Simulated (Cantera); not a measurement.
Standard-state values (1 bar) from the NASA 1993 polynomials, evaluated with Cantera. Values are per mole of reaction as written; species without (g) are pure solids or liquids, kept so even where they would boil at 1 bar. VO: taken at fixed stoichiometry.

Task: Between 300 and 2898 K, where is each reaction favourable under standard conditions?
- V₂O₃ + 2 OH(g) → V₂O₅ + 2 H(g)
- VO₂(g) + 2 N(g) → VO + N₂O(g)
- 2 VO + 2 H₂O₂(g) → 2 H₂O(g) + V₂O₄

Result: 
- V₂O₃ + 2 OH(g) → V₂O₅ + 2 H(g): ΔG° is 57 kJ at 300 K and 152 kJ at 2898 K; it stays positive (K < 1). ΔH° is -1 kJ and ΔS° -53 J/K at 2898 K.
- VO₂(g) + 2 N(g) → VO + N₂O(g): ΔG° is -969 kJ at 300 K and -230 kJ at 2898 K; it stays negative (K > 1). ΔH° is -949 kJ and ΔS° -248 J/K at 2898 K.
- 2 VO + 2 H₂O₂(g) → 2 H₂O(g) + V₂O₄: ΔG° is -755 kJ at 300 K and -696 kJ at 2898 K; it stays negative (K > 1). ΔH° is -724 kJ and ΔS° -10 J/K at 2898 K.
